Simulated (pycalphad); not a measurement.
An equivalent pycalphad script:

```python
from pycalphad import Database, equilibrium, calculate, variables as v
import numpy as np
db = Database('COST507.tdb')
comps = ['AL', 'N', 'VA']
phases = ['ALN', 'FCC_A1', 'GAS', 'LIQUID']
eq = equilibrium(db, comps, phases, {v.X('N'): 0.0927, v.T: np.arange(1850, 499, -25), v.P: 101325, v.N: 1}, output=['HM', 'SM'])
```

Source of the numbers: pycalphad with the COST 507 light-alloy database (1999); pressure 1 atm. The data set is of 1999 and partly superseded. Phase fractions are per mole of atoms. Kinetics are ignored, which matters at the lower temperatures.

Results at three of the temperatures:

```
T = 1550.00 K, P = 101325 Pa, N = 1 mol of atoms
G = -108457 J/mol, H = 15295 J/mol, S = 79.84 J/(mol K)  (SER reference)
chemical potentials (J/mol): Al -87284, N -315683
phase             fraction      x(Al)       x(N)
LIQUID              0.8159     0.9992   0.000771
ALN                 0.1841     0.5000     0.5000
```

```
T = 1100.00 K, P = 101325 Pa, N = 1 mol of atoms
G = -74747 J/mol, H = 1587 J/mol, S = 69.39 J/(mol K)  (SER reference)
chemical potentials (J/mol): Al -50194, N -315052
phase             fraction      x(Al)       x(N)
LIQUID              0.8152     0.9996    0.00038
ALN                 0.1848     0.5000     0.5000
```

```
T = 925.00 K, P = 101325 Pa, N = 1 mol of atoms
G = -63128 J/mol, H = -12468 J/mol, S = 54.77 J/(mol K)  (SER reference)
chemical potentials (J/mol): Al -37341, N -315508
phase             fraction      x(Al)       x(N)
FCC_A1              0.8146     1.0000      1e-14
ALN                 0.1854     0.5000     0.5000
```

Changes of the phase set, refined by bisection:

| T (°C) | phases above | phases below |
|---|---|---|
| 660.2 | ALN + liquid | ALN + fcc |

Database names, with the compositions (at.%) that they take in these runs: ALN: Al 50 N 50. FCC_A1 is fcc.
